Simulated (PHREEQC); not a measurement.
PHREEQC input (ion-association model, wateq4f.dat):

```
SOLUTION_MASTER_SPECIES
  An  An-  0  An  62.0  # stands for a non-complexing anion
SOLUTION_SPECIES
  An- = An-
    -log_k 0
    -gamma 3.0 0
PHASES
  Fix_H+
    H+ = H+
    -log_k 0
SOLUTION 1
  temp 25
  units mmol/kgw
  pH 7 charge
  As(5) 0.00065
  Na 5.0013
  Cl 0.01
  Ca 0.005
  An 5
END
SELECTED_OUTPUT 1
  -reset false
  -pH true
  -pe true
  -ionic_strength true
  -water true
  -totals As Ca Cl Na As(3) As(5)
  -molalities Hfo_wOH Hfo_wOH2+ Hfo_wO- Hfo_sOH Hfo_sOH2+ Hfo_sO- Hfo_wH2AsO4 Hfo_wHAsO4- Hfo_wOHAsO4-3 Hfo_sOHCa+2
    Hfo_wOCa+
  -saturation_indices Portlandite Ca3(AsO4)2:4w Halite
USER_PUNCH 1
  -headings sigma psi
  10 PUNCH EDL("sigma", "Hfo"), EDL("psi", "Hfo")
PRINT
  -reset false
USE solution 1
SURFACE 1
  Hfo_wOH 6.29213e-05 600 0.028
  Hfo_sOH 1.57303e-06
EQUILIBRIUM_PHASES 1
  Fix_H+ -3 HAn 10
    -force_equality true
  O2(g) -0.68 10
END
# ... the last block is repeated for the other 12 points of pH, with NaOH or the acid as the point needs
```

Selected output (columns that matter, 13 of 13 rows; pH added in front):

```
pH	mu	As	Ca	Na	m_Hfo_wOH	m_Hfo_wOH2+	m_Hfo_wO-	m_Hfo_sOH	m_Hfo_sOH2+	si_Portlandite	si_Ca3(AsO4)2:4w	si_Halite	sigma	psi
3	0.0061197	3.8859e-12	5e-06	0.0050013	1.1048e-05	5.1169e-05	5.4647e-08	2.7908e-07	1.2926e-06	-22.242	-46.079	-8.9552	0.29767	0.2144
3.5	0.0053764	2.5202e-12	5e-06	0.0050013	2.0613e-05	4.1423e-05	2.3499e-07	5.2071e-07	1.0464e-06	-21.234	-44.331	-8.951	0.23818	0.20627
4	0.005139	2.2669e-12	5e-06	0.0050013	2.9647e-05	3.1995e-05	6.2931e-07	7.489e-07	8.0823e-07	-20.231	-42.381	-8.9496	0.17864	0.19266
4.5	0.0050613	2.2806e-12	5e-06	0.0050013	3.674e-05	2.4256e-05	1.2749e-06	9.2809e-07	6.1273e-07	-19.23	-40.363	-8.9492	0.1274	0.17571
5	0.0050346	2.5502e-12	5e-06	0.0050013	4.1629e-05	1.8496e-05	2.1464e-06	1.0516e-06	4.6722e-07	-18.23	-38.267	-8.949	0.086995	0.15631
5.5	0.0050246	3.4108e-12	5e-06	0.0050013	4.4614e-05	1.4516e-05	3.1413e-06	1.127e-06	3.6668e-07	-17.23	-36.029	-8.949	0.056939	0.13474
6	0.0050205	5.8236e-12	4.9999e-06	0.0050013	4.6236e-05	1.193e-05	4.1049e-06	1.1679e-06	3.0136e-07	-16.23	-33.612	-8.9489	0.035653	0.11111
6.5	0.0050185	1.3439e-11	4.9995e-06	0.0050013	4.7039e-05	1.0322e-05	4.9107e-06	1.1878e-06	2.6066e-07	-15.23	-31.024	-8.9489	0.021244	0.085699
7	0.0050174	4.5246e-11	4.9955e-06	0.0050013	4.7419e-05	9.3316e-06	5.5202e-06	1.1946e-06	2.3509e-07	-14.23	-28.303	-8.9489	0.011759	0.058919
7.5	0.0050167	2.2833e-10	4.9624e-06	0.0050013	4.761e-05	8.6686e-06	5.9903e-06	1.1757e-06	2.1407e-07	-13.233	-25.51	-8.9489	0.0053881	0.031338
8	0.0050158	1.4553e-09	4.7335e-06	0.0050015	4.7731e-05	7.9874e-06	6.5342e-06	1.0173e-06	1.7024e-07	-12.254	-22.788	-8.9489	0.00063575	0.0039277
8.5	0.0050178	8.8409e-09	3.9993e-06	0.0050061	4.7684e-05	6.9211e-06	7.526e-06	5.5369e-07	8.0367e-08	-11.327	-20.378	-8.9485	-0.003667	-0.021995
9	0.0050245	4.7907e-08	2.807e-06	0.0050168	4.69e-05	5.6569e-06	8.9076e-06	1.7951e-07	2.1652e-08	-10.481	-18.353	-8.9476	-0.0086699	-0.046817
```

Complexes and solids missing from the database can't appear. The database has no arsenate complexes of Ca. The oxide is taken as insoluble; below pH 4 it would dissolve.
